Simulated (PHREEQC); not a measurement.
PHREEQC input (ion-association model, wateq4f.dat):

```
SOLUTION 1
  temp 25
  units mol/kgw
  pH 7 charge
  Cl 0.46
  Mn(2) 0.23
END
```

Output (species under 1e-12 mol/kgw left out):

```
Initial solution 1.

-----------------------------Solution composition------------------------------

	Elements           Molality       Moles

	Cl                4.600e-01   4.600e-01
	Mn(2)             2.300e-01   2.300e-01

----------------------------Description of solution----------------------------

                                       pH  =   5.968      Charge balance
                                       pe  =   4.000
                        Activity of water  =   0.989
                 Ionic strength (mol/kgw)  =   5.568e-01
                       Mass of water (kg)  =   1.000e+00
                 Total alkalinity (eq/kg)  =   8.867e-13
                       Temperature (°C)  =  25.00
                  Electrical balance (eq)  =  -6.087e-10
 Percent error, 100*(Cat-|An|)/(Cat+|An|)  =  -0.00
                               Iterations  =   4
                                  Total H  = 1.110124e+02
                                  Total O  = 5.550622e+01

----------------------------Distribution of species----------------------------

                                               Log       Log       Log    mole V
   Species          Molality    Activity  Molality  Activity     Gamma  cm³/mol

   H+              1.416e-06   1.078e-06    -5.849    -5.968    -0.119      0.00
   OH-             1.473e-08   9.191e-09    -7.832    -8.037    -0.205     (0)
   H2O             5.551e+01   9.894e-01     1.744    -0.005     0.000     18.07
Cl            4.600e-01
   Cl-             3.908e-01   2.486e-01    -0.408    -0.605    -0.196     (0)
   MnCl+           6.014e-02   4.057e-02    -1.221    -1.392    -0.171     (0)
   MnCl2           3.872e-03   4.402e-03    -2.412    -2.356     0.056     (0)
   MnCl3-          4.468e-04   3.014e-04    -3.350    -3.521    -0.171     (0)
Mn(2)         2.300e-01
   Mn+2            1.655e-01   4.006e-02    -0.781    -1.397    -0.616     (0)
   MnCl+           6.014e-02   4.057e-02    -1.221    -1.392    -0.171     (0)
   MnCl2           3.872e-03   4.402e-03    -2.412    -2.356     0.056     (0)
   MnCl3-          4.468e-04   3.014e-04    -3.350    -3.521    -0.171     (0)
   MnOH+           1.402e-06   9.455e-07    -5.853    -6.024    -0.171     (0)

------------------------------Saturation indices-------------------------------

  Phase               SI** log IAP   log K(298 K,   1 atm)

  Birnessite      -13.14     30.46   43.60  MnO2
  H2(g)           -19.94    -23.09   -3.15  H2
  H2O(g)           -1.51     -0.00    1.51  H2O
  Hausmannite      -9.50     51.53   61.03  Mn3O4
  Manganite        -4.84     20.50   25.34  MnOOH
  MnCl2:4H2O       -5.33     -2.62    2.71  MnCl2:4H2O
  Nsutite         -12.10     30.46   42.56  MnO2
  O2(g)           -43.33    -46.22   -2.89  O2
  Pyrochroite      -4.67     10.53   15.20  Mn(OH)2
  Pyrolusite      -10.92     30.46   41.38  MnO2

**For a gas, SI = log10(fugacity). Fugacity = pressure * phi / 1 atm.
  For ideal gases, phi = 1.
```

No solid was allowed to form. Species that the database lacks are ignored. Rows of some solids may be left out of the saturation table. The pe isn't typed and stays at its default of 4, so the indices of metals, sulfur and redox gases mean little.
